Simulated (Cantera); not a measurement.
## Sublimation and decomposition of ceramics: SiC + C + N2

Charge: 1 mol SiC, 0.026 mol C, 1 mol N2.

Cantera equilibrium calculation (NASA polynomials, part measured and part estimated; ideal gas, pure solids and liquids). Candidate condensed phases: C, Si, SiC, Si3N4; 20 gas species. Rates play no part.

Stable condensed phases:

```
T in °C \ P in Pa
               1      10     100    1000   10000  100000 1000000
   2652        A       A       A       B       B       C       C
   2552        A       A       A       B       C       C       C
   2452        A       A       B       B       C       C       C
   2352        A       B       B       B       C       C       C
   2252        A       B       B       C       C       C       C
   2152        B       B       B       C       C       C       C
   2052        B       B       C       C       C       C       C
   1952        B       B       C       C       C       C       C
   1852        B       C       C       C       C       C       C
   1752        C       C       C       C       C       C       C
   1652        C       C       C       C       C       C       D
   1552        C       C       C       C       C       C       D
   1452        C       C       C       C       C       C       D
   1352        C       C       C       C       C       D       D
```

A: gas only; B: C; C: C + SiC; D: C + Si3N4.
